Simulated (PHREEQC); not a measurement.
PHREEQC input (Pitzer model, pitzer.dat):

```
SOLUTION 1
  temp 55
  units mol/kgw
  pH 7 charge
  Cl 0.018
  Li 0.018
  B 9.6e-05
  Na 4.8e-05
END
```

Output (species under 1e-12 mol/kgw left out):

```
Initial solution 1.

-----------------------------Solution composition------------------------------

	Elements           Molality       Moles

	B                 9.600e-05   9.600e-05
	Cl                1.800e-02   1.800e-02
	Li                1.800e-02   1.800e-02
	Na                4.800e-05   4.800e-05

----------------------------Description of solution----------------------------

                                       pH  =   8.542      Charge balance
                                       pe  =   4.000
    Specific Conductance (µS/cm,  55°C)  = 3332
                        Density (g/cm³)  =   0.98616
                               Volume (L)  =   1.01482
                        Activity of water  =   0.999
                 Ionic strength (mol/kgw)  =   1.805e-02
                       Mass of water (kg)  =   1.000e+00
                 Total alkalinity (eq/kg)  =   4.800e-05
                       Temperature (°C)  =  55.00
                  Electrical balance (eq)  =  -3.558e-15
 Percent error, 100*(Cat-|An|)/(Cat+|An|)  =  -0.00
                               Iterations  =  10
                         Gamma iterations  =   3
                      Osmotic coefficient  =   0.95918
                         Density of water  =   0.98569
                                  Total H  = 1.110128e+02
                                  Total O  = 5.550655e+01

----------------------------Distribution of species----------------------------

                                                    MacInnes  MacInnes
                                MacInnes       Log       Log       Log    mole V
   Species          Molality    Activity  Molality  Activity     Gamma  cm³/mol

   OH-             2.968e-05   2.545e-05    -4.528    -4.594    -0.067     -3.71
   H+              3.278e-09   2.874e-09    -8.484    -8.542    -0.057      0.00
   H2O             5.551e+01   9.994e-01     1.744    -0.000     0.000     18.28
B             9.600e-05
   B(OH)3          7.768e-05   7.793e-05    -4.110    -4.108     0.001     40.88
   B(OH)4-         1.832e-05   1.563e-05    -4.737    -4.806    -0.069     (0)
   B3O3(OH)4-      5.694e-12   4.889e-12   -11.245   -11.311    -0.066     (0)
Cl            1.800e-02
   Cl-             1.800e-02   1.562e-02    -1.745    -1.806    -0.062     18.29
Li            1.800e-02
   Li+             1.800e-02   1.578e-02    -1.745    -1.802    -0.057     -1.98
Na            4.800e-05
   Na+             4.800e-05   4.197e-05    -4.319    -4.377    -0.058     -0.25

------------------------------Saturation indices-------------------------------

  Phase               SI** log IAP   log K(328 K,   1 atm)

  Borax           -20.57     -8.11   12.46  Na2(B4O5(OH)4):8H2O
  Boric_acid,s     -4.08     -4.11   -0.03  B(OH)3
  H2O(g)           -0.81     -0.00    0.81  H2O
  Halite           -7.80     -6.18    1.62  NaCl
  NaB5O8:5H2O     -22.27    -16.38    5.89  NaB5O8:5H2O
  NaBO2:4H2O       -9.51      0.06    9.57  NaBO2:4H2O

**For a gas, SI = log10(fugacity). Fugacity = pressure * phi / 1 atm.
  For ideal gases, phi = 1.
```

This is a speciation only: nothing precipitates in the calculation. At this temperature some constants are extrapolated from 25 °C, and those without enthalpy data are left unchanged. Rows of some solids may be left out of the saturation table. The pe isn't typed and stays at its default of 4, so the indices of metals, sulfur and redox gases mean little. Solids whose constants lack an enthalpy keep their 25 °C log K in the table.
